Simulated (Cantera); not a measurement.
Standard-state values (1 bar) from the NASA 1993 polynomials, evaluated with Cantera. Values are per mole of reaction as written; species without (g) are pure solids or liquids, kept so even where they would boil at 1 bar.

2 Cr2O3 + 2 N2(g) → 4 CrN + 3 O2(g)

```
T (K)    ΔH° (kJ)   ΔS° (J/K)    ΔG° (kJ)     log10 K
-----  ----------  ----------  ----------  ----------
898        1799.5       218.9      1603.0      -93.24
973    (withheld)  (withheld)  (withheld)  (withheld)
1048       1799.1       218.5      1570.2      -78.26
1123       1799.0       218.3      1553.8      -72.27
1198       1798.8       218.2      1537.4      -67.03
1273       1798.7       218.1      1521.0      -62.41
1348   (withheld)  (withheld)  (withheld)  (withheld)
1423   (withheld)  (withheld)  (withheld)  (withheld)
```

Question: What belongs in the gaps?

Answer: 
- 973, ΔH° (kJ): 1799.3
- 973, ΔS° (J/K): 218.7
- 973, ΔG° (kJ): 1586.5
- 973, log10 K: -85.17
- 1348, ΔH° (kJ): 1798.7
- 1348, ΔS° (J/K): 218.1
- 1348, ΔG° (kJ): 1504.7
- 1348, log10 K: -58.30
- 1423, ΔH° (kJ): 1798.6
- 1423, ΔS° (J/K): 218.1
- 1423, ΔG° (kJ): 1488.3
- 1423, log10 K: -54.63
